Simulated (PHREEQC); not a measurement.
Part of a PHREEQC output (ion-association model, phreeqc.dat) (species under 1e-09 mol/kgw left out):

```
Initial solution 1.

-----------------------------Solution composition------------------------------

	Elements           Molality       Moles

	Ca                1.220e-02   1.220e-02
	Cl                6.054e-03   6.054e-03  Charge balance
	Fe(3)             1.920e-05   1.920e-05
	K                 1.860e-05   1.860e-05
	Mg                4.490e-04   4.490e-04
	Na                2.140e-03   2.140e-03
	S(6)              1.950e-02   1.950e-02

----------------------------Description of solution----------------------------

                                       pH  =   1.970
                                       pe  =  12.300
    Specific Conductance (µS/cm,  10°C)  = 4547
                        Density (g/cm³)  =   1.00207
                               Volume (L)  =   1.00059
                        Activity of water  =   0.999
                 Ionic strength (mol/kgw)  =   5.300e-02
                       Mass of water (kg)  =   1.000e+00
                 Total alkalinity (eq/kg)  =  -1.758e-02
                       Temperature (°C)  =  10.00
                  Electrical balance (eq)  =   6.060e-14
 Percent error, 100*(Cat-|An|)/(Cat+|An|)  =   0.00
                               Iterations  =   9
                                  Total H  = 1.110300e+02
                                  Total O  = 5.558422e+01

----------------------------Distribution of species----------------------------

                                               Log       Log       Log    mole V
   Species          Molality    Activity  Molality  Activity     Gamma  cm³/mol

   H+              1.254e-02   1.072e-02    -1.902    -1.970    -0.068      0.00
   H2O             5.551e+01   9.992e-01     1.744    -0.000     0.000     18.02
Ca            1.220e-02
   Ca+2            8.690e-03   4.116e-03    -2.061    -2.386    -0.325    -17.98
   CaSO4           3.274e-03   3.315e-03    -2.485    -2.480     0.005      6.79
   CaHSO4+         2.355e-04   1.936e-04    -3.628    -3.713    -0.085     (0)
Cl            6.054e-03
   Cl-             6.053e-03   4.930e-03    -2.218    -2.307    -0.089     17.53
   FeCl+2          6.200e-08   2.878e-08    -7.208    -7.541    -0.333     (0)
   FeCl2+          1.267e-09   1.046e-09    -8.897    -8.981    -0.083     (0)
Fe(3)         1.920e-05
   FeSO4+          1.523e-05   1.257e-05    -4.817    -4.901    -0.083     (0)
   Fe(SO4)2-       1.604e-06   1.318e-06    -5.795    -5.880    -0.085     (0)
   Fe+3            1.316e-06   3.189e-07    -5.881    -6.496    -0.616     (0)
   FeHSO4+2        8.261e-07   3.767e-07    -6.083    -6.424    -0.341     (0)
   FeOH+2          1.632e-07   7.576e-08    -6.787    -7.121    -0.333     (0)
   FeCl+2          6.200e-08   2.878e-08    -7.208    -7.541    -0.333     (0)
   Fe(OH)2+        1.551e-09   1.285e-09    -8.810    -8.891    -0.082     (0)
   FeCl2+          1.267e-09   1.046e-09    -8.897    -8.981    -0.083     (0)
K             1.860e-05
   K+              1.812e-05   1.473e-05    -4.742    -4.832    -0.090      8.55
   KSO4-           4.832e-07   4.005e-07    -6.316    -6.397    -0.082     33.69
Mg            4.490e-04
   Mg+2            3.250e-04   1.578e-04    -3.488    -3.802    -0.314    -20.78
   MgSO4           1.240e-04   1.255e-04    -3.907    -3.901     0.005      5.12
Na            2.140e-03
   Na+             2.092e-03   1.726e-03    -2.679    -2.763    -0.083     -2.19
   NaSO4-          4.815e-05   3.991e-05    -4.317    -4.399    -0.082     15.62
S(6)          1.950e-02
   SO4-2           1.104e-02   5.098e-03    -1.957    -2.293    -0.335     12.39
   HSO4-           4.760e-03   3.912e-03    -2.322    -2.408    -0.085     39.06
   CaSO4           3.274e-03   3.315e-03    -2.485    -2.480     0.005      6.79
   CaHSO4+         2.355e-04   1.936e-04    -3.628    -3.713    -0.085     (0)
   MgSO4           1.240e-04   1.255e-04    -3.907    -3.901     0.005      5.12
   NaSO4-          4.815e-05   3.991e-05    -4.317    -4.399    -0.082     15.62
   FeSO4+          1.523e-05   1.257e-05    -4.817    -4.901    -0.083     (0)
   Fe(SO4)2-       1.604e-06   1.318e-06    -5.795    -5.880    -0.085     (0)
   FeHSO4+2        8.261e-07   3.767e-07    -6.083    -6.424    -0.341     (0)
   KSO4-           4.832e-07   4.005e-07    -6.316    -6.397    -0.082     33.69

------------------------------Saturation indices-------------------------------

  Phase               SI** log IAP   log K(283 K,   1 atm)

  Fe(OH)3(a)       -5.48     -0.59    4.89  Fe(OH)3
  Goethite         -0.15     -0.59   -0.44  FeOOH
  Gypsum           -0.09     -4.68   -4.59  CaSO4:2H2O
  H2(g)           -28.57    -31.62   -3.05  H2
  H2O(g)           -1.91     -0.00    1.91  H2O
  Halite           -6.63     -5.07    1.56  NaCl
  Hematite          1.64     -1.17   -2.81  Fe2O3
  Jarosite-K       -9.09    -17.09   -8.00  KFe3(SO4)2(OH)6
  O2(g)           -31.47    -34.23   -2.77  O2
  Sylvite          -7.96     -7.14    0.82  KCl

**For a gas, SI = log10(fugacity). Fugacity = pressure * phi / 1 atm.
  For ideal gases, phi = 1.
```

Problem. What share of the Mg does its main species hold, and what mean charge does dissolved Mg carry?

Solution. Mg+2 holds 72 % of the Mg; over all its species the charge per Mg is 1.45.

This is a speciation only: nothing precipitates in the calculation. The solution is supersaturated, for example in Hematite (slow to form), so a real one may precipitate; this is no full list. Complexes and solids missing from the database can't appear. Constants without temperature data keep their 25 °C values here. Rows of some solids may be left out of the saturation table. Solids whose constants lack an enthalpy keep their 25 °C log K in the table.
